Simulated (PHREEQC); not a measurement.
Synthetic water in mg/L, 25 °C, pH 3.32, pe 12.6:

| constituent | mg/L |
|---|---|
| Na | 76.8 |
| K | 18.4 |
| Ca | 131 |
| Mg | 45.3 |
| Cl | 41.6 |
| S(6) as SO4 | 472 |
| Mn(2) | 10.1 |
| Zn | 1.06 |
| Li | 0.237 |
| Si as SiO2 | 0.0894 |

Valence states are taken as typed.

Equilibrium calculation in PHREEQC: ion-association model, wateq4f.dat.

Give the saturation index SI = log(IAP/K) of Quartz (SiO2), Chalcedony (SiO2), before anything precipitates. Which could form?

Quartz -1.84; Chalcedony -2.27. All of them are undersaturated. (pH 3.32.)

A positive SI says that a solid can form, not how fast.
